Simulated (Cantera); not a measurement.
What does this Cantera script print?

```python
import numpy as np
import cantera as ct

gas = ct.Solution("gri30.yaml")
gas.TPX = 1175, 1700000, {'C2H6': 0.019, 'O2': 0.004, 'N2': 1}
reactor = ct.IdealGasConstPressureReactor(gas, energy="off", clone=False)
net = ct.ReactorNet([reactor])
net.rtol, net.atol = 1e-08, 1e-18
show = ['C2H6', 'O2', 'H2O2', 'H2O', 'CH2', 'C2H']
times = np.geomspace(3e-06, 60, 10)

steps = ct.SolutionArray(gas, extra=["t"])
rows = []
print(f"{'t/s':>10s}{'T/K':>9s}{'P/Pa':>11s}" + "".join(f"{s:>11s}" for s in show))
for t in times:
    while net.time < t:
        t_next = net.step()
        steps.append(gas.state, t=t_next)
    rows.append([np.interp(t, steps.t, y) for y in (steps.T, steps.P, *steps(*show).X.T)])
    print(f"{t:10.3e}{rows[-1][0]:9.1f}{rows[-1][1]:11.4g}" + "".join(f"{x:11.3e}" for x in rows[-1][2:]))
rate = np.gradient(steps.T, steps.t)
print("integrator steps:", len(steps.t))
if steps.T.max() > steps.T[0] + 200:
    print(f"time of steepest temperature rise: {steps.t[rate.argmax()]:.4e} s")
gas.TPX = 1175, 1700000, {'C2H6': 0.019, 'O2': 0.004, 'N2': 1}
gas.equilibrate("TP")
print(f"equilibrium (TP): T = {gas.T:.1f} K  " + "  ".join(f"{s} {gas[s].X[0]:.3e}" for s in show))
```

Result:

```
       t/s      T/K       P/Pa       C2H6         O2       H2O2        H2O        CH2        C2H
 3.000e-06   1175.0    1.7e+06  1.857e-02  3.910e-03  1.274e-16  7.193e-11  1.419e-15  2.346e-28
 1.942e-05   1175.0    1.7e+06  1.857e-02  3.910e-03  1.624e-11  7.156e-09  4.377e-14  1.666e-23
 1.258e-04   1175.0    1.7e+06  1.856e-02  3.907e-03  7.011e-08  7.872e-07  2.546e-13  1.078e-19
 8.143e-04   1175.0    1.7e+06  1.822e-02  3.841e-03  3.543e-06  8.590e-05  2.173e-12  1.070e-15
 5.273e-03   1175.0    1.7e+06  5.765e-03  5.332e-04  7.964e-07  4.020e-03  6.924e-10  2.763e-12
 3.414e-02   1175.0    1.7e+06  1.586e-03  2.507e-06  4.449e-10  4.337e-03  7.003e-11  5.319e-13
 2.210e-01   1175.0    1.7e+06  6.761e-04  2.232e-12  2.817e-16  4.329e-03  1.518e-12  6.911e-13
 1.431e+00   1175.0    1.7e+06  5.093e-04  9.963e-18  1.273e-17  4.318e-03  2.135e-13  7.462e-13
 9.267e+00   1175.0    1.7e+06  2.610e-04  5.800e-19  4.982e-18  4.271e-03  1.788e-13  5.328e-13
 6.000e+01   1175.0    1.7e+06  1.070e-04  2.615e-19  1.410e-18  4.086e-03  1.275e-13  3.426e-13
integrator steps: 2259
equilibrium (TP): T = 1175.0 K  C2H6 2.924e-05  O2 1.166e-28  H2O2 4.577e-29  H2O 5.393e-08  CH2 1.775e-14  C2H 1.462e-14
```

Computed with Cantera and GRI-Mech 3.0 (53 species, 325 reactions). GRI-Mech 3.0 stops at C3 and has no aromatics, soot or wall deposition, so with more carbon than oxygen in the feed, carbon stays in small species such as C2H2 where larger ones or solid carbon would form. The pressure lies above the range GRI-Mech 3.0 was tuned for (to about 10 atm).
